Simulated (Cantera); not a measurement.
# Reactions in the system Cl-N-Ti

Standard-state values (1 bar) from the NASA 1993 polynomials, evaluated with Cantera. Values are per mole of reaction as written; species without (g) are pure solids or liquids, kept so even where they would boil at 1 bar. TiN: taken at fixed stoichiometry.

Ti + 2 Cl(g) ⇌ TiCl₂

| T (K) | ΔH° (kJ) | ΔS° (J/K) | ΔG° (kJ) | log10 K |
|---|---|---|---|---|
| 350 | -758.0 | -273.6 | -662.3 | 98.84 |
| 400 | -757.9 | -273.3 | -648.6 | 84.70 |
| 450 | -757.8 | -273.0 | -634.9 | 73.70 |
| 500 | -757.7 | -272.7 | -621.3 | 64.91 |
| 550 | -757.5 | -272.4 | -607.7 | 57.71 |

2 TiCl₃(g) + N₂(g) ⇌ 6 Cl(g) + 2 TiN

```
T (K)  ΔH° (kJ)  ΔS° (J/K)  ΔG° (kJ)  log10 K
-----  --------  ---------  --------  -------
350      1132.8      231.4    1051.8  -156.97
400      1134.5      236.1    1040.1  -135.82
450      1136.4      240.3    1028.2  -119.35
500      1138.2      244.2    1016.1  -106.15
550      1140.1      247.8    1003.8   -95.33
```

2 TiN + 6 TiCl₄ ⇌ 8 TiCl₃(g) + N₂(g)

| T (K) | ΔH° (kJ) | ΔS° (J/K) | ΔG° (kJ) | log10 K |
|---|---|---|---|---|
| 350 | 1168.9 | 1099.3 | 784.1 | -117.02 |
| 400 | 1153.2 | 1057.6 | 730.2 | -95.36 |
| 450 | 1138.2 | 1022.0 | 678.3 | -78.73 |
| 500 | 1123.4 | 990.8 | 628.0 | -65.60 |
| 550 | 1108.8 | 963.1 | 579.1 | -55.00 |

N₂(g) + 6 TiCl₂ ⇌ 2 TiN + 4 TiCl₃(g)

```json
[
 {"T (K)": "350", "ΔH° (kJ)": "256.2", "ΔS° (J/K)": "599.8", "ΔG° (kJ)": "46.3", "log10 K": "-6.91"},
 {"T (K)": "400", "ΔH° (kJ)": "252.7", "ΔS° (J/K)": "590.4", "ΔG° (kJ)": "16.5", "log10 K": "-2.16"},
 {"T (K)": "450", "ΔH° (kJ)": "249.3", "ΔS° (J/K)": "582.4", "ΔG° (kJ)": "-12.8", "log10 K": "1.48"},
 {"T (K)": "500", "ΔH° (kJ)": "246.0", "ΔS° (J/K)": "575.5", "ΔG° (kJ)": "-41.7", "log10 K": "4.36"},
 {"T (K)": "550", "ΔH° (kJ)": "242.7", "ΔS° (J/K)": "569.2", "ΔG° (kJ)": "-70.3", "log10 K": "6.68"}
]
```
